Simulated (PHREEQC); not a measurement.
Predominance of As at 40 °C: total As 3e-05 mol/kgw, C(4) 0.0032, in an inert sodium salt; pH is set by adding NaOH or an inert acid, and the ionic strength runs from 0.11 to 0.57 mol/kgw over the map. No CO2 enters from the air. The second axis is pe, inside the stability field of water, with full redox equilibrium; C(-4) is shut off. Solids allowed: Arsenolite, As_native. Others were left out.  Each point names the form that holds most of the As.

All values are PHREEQC results (ion-association model, wateq4f.dat), not measurements.

Q: At pe = -2.5, how does the predominant form change with pH (grid from 3 to 13, step 1)?

A: As_native (solid) at pH 3 to 4; H3AsO3 (aq) at pH 5 to 8; HAsO4-2 at pH 9 to 10; AsO4-3 at pH 11 to 13.

Q: At pe = 6.5, how does the predominant form change with pH (grid from 1 to 12, step 1)?

A: H3AsO3 (aq) at pH 1 to 2; H2AsO4- at pH 3 to 6; HAsO4-2 at pH 7 to 10; AsO4-3 at pH 11 to 12.

Phases and species missing from the database can't appear, and slow reactions may keep a real system off this map. Constants without temperature data keep their 25 °C values here.
